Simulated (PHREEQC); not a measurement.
# Hard or scaling water (model solution)

Consider water at 25 °C with 0.0027 mol/kgw SrCl2, 0.0041 mol/kgw CO2 and 0.00033 mol/kgw MgSO4. Closed to the air; pH follows from the charge balance.

All values are PHREEQC results (Pitzer model, pitzer.dat), not measurements.

Give the saturation index SI = log(IAP/K) of Epsomite (MgSO4:7H2O), Hexahydrite (MgSO4:6H2O), Celestite (SrSO4), before anything precipitates. Which could form?

Epsomite -5.54; Hexahydrite -5.82; Celestite +0.18. Supersaturated: Celestite. (pH 4.37.)
